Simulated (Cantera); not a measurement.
Input (Python, Cantera):

```python
import numpy as np
import cantera as ct

gas = ct.Solution("gri30.yaml")
gas.TPX = 450, 61000, {'C2H4': 1, 'O2': 6.82, 'N2': 25.6}
inlet = ct.Reservoir(gas, clone=True)
gas.equilibrate("HP")  # start burning
reactor = ct.IdealGasConstPressureReactor(gas, energy="on", clone=False)
exhaust = ct.Reservoir(gas, clone=True)
tau = [0.2, 0.083, 0.035, 0.015, 0.0061, 0.0025, 0.0011, 0.00044, 0.00019, 7.8e-05, 3.3e-05, 1.4e-05, 5.7e-06][0]
for a, b in ((inlet, reactor), (reactor, exhaust)):
    ct.MassFlowController(a, b, mdot=lambda t: reactor.mass / tau)
net = ct.ReactorNet([reactor])
show = ['C2H4', 'O2', 'H2O2', 'H', 'H2O', 'CH4']

rows = []
print(f"{'tau/s':>10s}{'T/K':>9s}" + "".join(f"{s:>11s}" for s in show))
for tau in [0.2, 0.083, 0.035, 0.015, 0.0061, 0.0025, 0.0011, 0.00044, 0.00019, 7.8e-05, 3.3e-05, 1.4e-05, 5.7e-06]:
    net.initial_time = 0.0
    net.advance(30 * tau)
    before = gas.X
    net.advance(40 * tau)
    drift = np.max(np.abs(gas.X - before) / (gas.X + 1e-9))
    rows.append([gas.T, *gas[show].X, drift])
    print(f"{tau:10.3e}{gas.T:9.1f}" + "".join(f"{x:11.3e}" for x in gas[show].X))
```

It prints:

```
     tau/s      T/K       C2H4         O2       H2O2          H        H2O        CH4
 2.000e-01   1586.2  5.938e-06  1.142e-01  7.302e-08  1.535e-05  5.938e-02  5.049e-08
 8.300e-02   1581.5  9.479e-06  1.142e-01  1.070e-07  3.558e-05  5.920e-02  7.605e-08
 3.500e-02   1573.9  1.490e-05  1.143e-01  1.539e-07  7.991e-05  5.894e-02  1.197e-07
 1.500e-02   1561.8  2.335e-05  1.145e-01  2.192e-07  1.719e-04  5.856e-02  2.067e-07
 6.100e-03   1540.9  3.871e-05  1.149e-01  3.214e-07  3.685e-04  5.799e-02  4.344e-07
 2.500e-03   1507.2  6.843e-05  1.159e-01  4.839e-07  7.204e-04  5.720e-02  1.114e-06
 1.100e-03   1458.6  1.316e-04  1.180e-01  7.509e-07  1.173e-03  5.620e-02  3.365e-06
 4.400e-04   1368.6  4.030e-04  1.239e-01  1.542e-06  1.481e-03  5.437e-02  1.976e-05
 1.900e-04    450.0  2.992e-02  2.041e-01 -1.400e-17 -3.774e-29 -2.504e-15 -1.404e-17
 7.800e-05    450.0  2.992e-02  2.041e-01  6.243e-22  1.496e-33  1.116e-19  6.261e-22
 3.300e-05    450.0  2.992e-02  2.041e-01  3.944e-23  8.537e-35  7.051e-21  3.955e-23
 1.400e-05    450.0  2.992e-02  2.041e-01  2.491e-24  6.031e-36  4.454e-22  2.498e-24
 5.700e-06    450.0  2.992e-02  2.041e-01  1.573e-25  6.434e-37  2.814e-23  1.578e-25
```

Detailed kinetics in Cantera: GRI-Mech 3.0 (53 species, 325 reactions). GRI-Mech 3.0 was tuned for natural gas; its chemistry of ethylene as a main component is partial and can be far from experiment.
